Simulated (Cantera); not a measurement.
Source: NASA polynomial tables (part measured, part estimated), evaluated in Cantera. Values are per mole of reaction as written; species without (g) are pure solids or liquids, kept so even where they would boil at 1 bar.

SF₆(g) + 3 Ca(g) ⇌ S + 3 CaF₂, with ΔH° = -2990.5 kJ and ΔS° = -518.0 J/K at 300 K.

**Question.** How far is the shortcut ΔG° ≈ ΔH°(300 K) − T·ΔS°(300 K) from the full temperature-dependent value at 798, 823, 848, 873, 898, 923, 948, 973, 998, 1023 K?

**Answer.** 
```json
[
 {"T (K)": "798", "shortcut (kJ)": "-2577.1", "full (kJ)": "-2600.4", "difference (kJ)": "23.2", "difference in log10 K": "-1.52", "condensed phases": "S(l), CaF₂(s)"},
 {"T (K)": "823", "shortcut (kJ)": "-2564.2", "full (kJ)": "-2589.4", "difference (kJ)": "25.2", "difference in log10 K": "-1.60", "condensed phases": "S(l), CaF₂(s)"},
 {"T (K)": "848", "shortcut (kJ)": "-2551.2", "full (kJ)": "-2578.5", "difference (kJ)": "27.2", "difference in log10 K": "-1.68", "condensed phases": "S(l), CaF₂(s)"},
 {"T (K)": "873", "shortcut (kJ)": "-2538.3", "full (kJ)": "-2567.6", "difference (kJ)": "29.3", "difference in log10 K": "-1.75", "condensed phases": "S(l), CaF₂(s)"},
 {"T (K)": "898", "shortcut (kJ)": "-2525.3", "full (kJ)": "-2556.8", "difference (kJ)": "31.5", "difference in log10 K": "-1.83", "condensed phases": "S(l), CaF₂(s)"},
 {"T (K)": "923", "shortcut (kJ)": "-2512.4", "full (kJ)": "-2546.1", "difference (kJ)": "33.7", "difference in log10 K": "-1.91", "condensed phases": "S(l), CaF₂(s)"},
 {"T (K)": "948", "shortcut (kJ)": "-2499.4", "full (kJ)": "-2535.4", "difference (kJ)": "36.0", "difference in log10 K": "-1.98", "condensed phases": "S(l), CaF₂(s)"},
 {"T (K)": "973", "shortcut (kJ)": "-2486.5", "full (kJ)": "-2524.8", "difference (kJ)": "38.3", "difference in log10 K": "-2.06", "condensed phases": "S(l), CaF₂(s)"},
 {"T (K)": "998", "shortcut (kJ)": "-2473.5", "full (kJ)": "-2514.2", "difference (kJ)": "40.7", "difference in log10 K": "-2.13", "condensed phases": "S(l), CaF₂(s)"},
 {"T (K)": "1023", "shortcut (kJ)": "-2460.6", "full (kJ)": "-2503.7", "difference (kJ)": "43.1", "difference in log10 K": "-2.20", "condensed phases": "S(l), CaF₂(s)"}
]
```
The shortcut ignores heat capacities and the phase changes listed.
